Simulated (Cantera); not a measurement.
An isothermal, constant-pressure homogeneous reactor starts with C₂H₆ : O₂ : N₂ = 0.018 : 0.006 : 1 (molar parts), equivalence ratio 10, at 1575 K and 750 Torr. Integrator tolerance rtol = 1e-08.

Computed with Cantera and GRI-Mech 3.0 (53 species, 325 reactions). GRI-Mech 3.0 stops at C3 and has no aromatics, soot or wall deposition, so with more carbon than oxygen in the feed, carbon stays in small species such as C2H2 where larger ones or solid carbon would form.

What does this change do: pressure from 750 Torr to 15000 Torr?


```csv
quantity,before,after
x(C₂H₆) at 1.00 s,3.85e-7 (gas-phase equilibrium 1.56e-9),2.40e-6 (gas-phase equilibrium 4.56e-7)
x(O₂) at 1.00 s,<1e-12 (gas-phase equilibrium <1e-12),<1e-12 (gas-phase equilibrium <1e-12)
x(H₂O₂) at 1.00 s,<1e-12 (gas-phase equilibrium <1e-12),<1e-12 (gas-phase equilibrium <1e-12)
x(N₂O) at 1.00 s,<1e-12 (gas-phase equilibrium <1e-12),<1e-12 (gas-phase equilibrium <1e-12)
x(C₂H₄) at 1.00 s,5.56e-5 (gas-phase equilibrium 7.95e-6),0.000800 (gas-phase equilibrium 0.000125)
x(CO₂) at 1.00 s,0.000315 (gas-phase equilibrium 1.05e-9),0.000277 (gas-phase equilibrium 2.21e-8)
x(NO) at 1.00 s,7.86e-9 (gas-phase equilibrium <1e-12),1.99e-11 (gas-phase equilibrium <1e-12)
```
The pressure lies above the range GRI-Mech 3.0 was tuned for (to about 10 atm).
